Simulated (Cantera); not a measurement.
A perfectly stirred reactor is fed with C₂H₄ : O₂ : N₂ = 1 : 1.88 : 7.05 (molar parts), equivalence ratio 1.6, at 5.00 bar; it is adiabatic with a 673 K inlet, and is followed from long to short residence time, starting on the burning branch (τ in s: 0.057, 0.026, 0.011, 0.0052, 0.0023, 0.001, 0.00047, 0.00021, 9.5e-05, 4.3e-05, 1.9e-05, 8.7e-06).

Model: GRI-Mech 3.0 (53 species, 325 reactions), integrated in Cantera. GRI-Mech 3.0 was tuned for natural gas; its chemistry of ethylene as a main component is partial and can be far from experiment.

Q: What does this change do: pressure from 5.00 bar to 1.00 bar?

A: 
```json
[
 {"quantity": "blow-out, bracketed by the residence times tried", "before": "burning at 8.70 µs, the shortest tried", "after": "burning at 43.0 µs, out at 19.0 µs"},
 {"quantity": "x(C₂H₄) at τ = 57.0 ms", "before": "7.98e-7", "after": "1.66e-6"},
 {"quantity": "x(O₂) at τ = 57.0 ms", "before": "2.52e-5", "after": "9.71e-5"},
 {"quantity": "x(HCO) at τ = 57.0 ms", "before": "2.48e-7", "after": "1.69e-7"},
 {"quantity": "x(CH₄) at τ = 57.0 ms", "before": "7.40e-6", "after": "3.35e-6"},
 {"quantity": "x(H₂O₂) at τ = 57.0 ms", "before": "6.09e-9", "after": "6.54e-9"},
 {"quantity": "x(C₂H₄) at τ = 0.470 ms", "before": "4.16e-5", "after": "0.000101"},
 {"quantity": "x(O₂) at τ = 0.470 ms", "before": "0.000710", "after": "0.00186"},
 {"quantity": "x(HCO) at τ = 0.470 ms", "before": "1.81e-6", "after": "4.59e-6"},
 {"quantity": "x(CH₄) at τ = 0.470 ms", "before": "6.72e-5", "after": "3.15e-5"},
 {"quantity": "x(H₂O₂) at τ = 0.470 ms", "before": "5.85e-8", "after": "3.43e-8"}
]
```

Q: What does this change do: N2 7.05 to 4.9 parts?

A: 
```json
[
 {"quantity": "blow-out, bracketed by the residence times tried", "before": "burning at 8.70 µs, the shortest tried", "after": "burning at 8.70 µs, the shortest tried"},
 {"quantity": "x(C₂H₄) at τ = 57.0 ms", "before": "7.98e-7", "after": "1.83e-7"},
 {"quantity": "x(O₂) at τ = 57.0 ms", "before": "2.52e-5", "after": "0.000168"},
 {"quantity": "x(HCO) at τ = 57.0 ms", "before": "2.48e-7", "after": "6.82e-7"},
 {"quantity": "x(CH₄) at τ = 57.0 ms", "before": "7.40e-6", "after": "3.66e-7"},
 {"quantity": "x(H₂O₂) at τ = 57.0 ms", "before": "6.09e-9", "after": "4.36e-8"},
 {"quantity": "x(C₂H₄) at τ = 0.470 ms", "before": "4.16e-5", "after": "1.72e-5"},
 {"quantity": "x(O₂) at τ = 0.470 ms", "before": "0.000710", "after": "0.000665"},
 {"quantity": "x(HCO) at τ = 0.470 ms", "before": "1.81e-6", "after": "1.98e-6"},
 {"quantity": "x(CH₄) at τ = 0.470 ms", "before": "6.72e-5", "after": "1.76e-5"},
 {"quantity": "x(H₂O₂) at τ = 0.470 ms", "before": "5.85e-8", "after": "8.74e-8"}
]
```
